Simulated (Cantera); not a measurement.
A perfectly stirred reactor is fed with C2H6 : O2 : N2 = 1 : 6.6 : 24.8 (molar parts), at 750 Torr; it is adiabatic with a 798 K inlet, and is followed from long to short residence time, starting on the burning branch (τ in s: 0.083, 0.035, 0.014, 0.006, 0.0025, 0.001, 0.00044, 0.00018, 7.6e-05, 3.2e-05, 1.3e-05, 5.5e-06).

Model: GRI-Mech 3.0 (53 species, 325 reactions), integrated in Cantera.

x: mole fraction; the columns are a selection and need not sum to one.

| τ (s) | T (K) | x C2H6 | x O2 | x C2H4 | x CO | x NO |
|---|---|---|---|---|---|---|
| 0.083 | 1958 | 6.04e-7 | 0.0937 | 1.71e-6 | 0.000572 | 0.000141 |
| 0.035 | 1951 | ___ | 0.0937 | ___ | ___ | ___ |
| 0.014 | 1939 | 2.30e-6 | 0.0938 | 5.14e-6 | 0.00159 | 6.46e-5 |
| 0.0060 | 1922 | 4.21e-6 | 0.0939 | 7.67e-6 | 0.00257 | 4.33e-5 |
| 0.0025 | 1896 | 7.93e-6 | 0.0942 | 1.09e-5 | 0.00414 | 2.78e-5 |
| 0.0010 | 1857 | 1.59e-5 | 0.0950 | 1.52e-5 | 0.00667 | 1.75e-5 |
| 0.00044 | 1810 | 3.17e-5 | 0.0966 | 2.13e-5 | 0.0102 | 1.15e-5 |
| 0.00018 | 1742 | 7.81e-5 | 0.100 | 3.77e-5 | 0.0166 | 6.35e-6 |
| 7.6e-5 | 1631 | 0.000333 | 0.111 | 0.000164 | 0.0295 | 1.79e-6 |
| 3.2e-5 | 798 | 0.0309 | 0.204 | <1e-12 | <1e-12 | <1e-12 |
| 1.3e-5 | 798 | 0.0309 | 0.204 | <1e-12 | <1e-12 | <1e-12 |
| 5.5e-6 | 798 | 0.0309 | 0.204 | <1e-12 | <1e-12 | <1e-12 |

Task: Some entries are withheld; supply them.

Result: 
- 0.035, x C2H6: 1.18e-6
- 0.035, x C2H4: 3.06e-6
- 0.035, x CO: 0.000930
- 0.035, x NO: 9.60e-5
